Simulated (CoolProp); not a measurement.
A simple Rankine cycle with diethyl ether: condensing at 314.15 K, boiler at 3.05 MPa, turbine inlet 470.2 K, turbine efficiency 0.75, pump efficiency 0.8, no recuperator. Each further row changes one setting.

Model: reference Helmholtz-energy equation of state, Thol 2014, in CoolProp.

| case | thermal efficiency (%) | net work (kJ/kg) | heat in (kJ/kg) | turbine exit temperature (K) | volume ratio over the turbine |
|---|---|---|---|---|---|
| as stated | 15.6 | 89.9 | 578 | 387.1 | 31.5 |
| turbine inlet 490.2 K | 15.5 | 98.9 | 637 | 412.5 | 28.4 |
| condensing temperature 306.15 K | 16.5 | 98.3 | 597 | 382.3 | 41.4 |
| boiler pressure 2.13 MPa | 14.4 | 88.3 | 612 | 405.4 | 18.5 |
| turbine efficiency 0.65 | 13.4 | 77.2 | 578 | 393.6 | 32.1 |
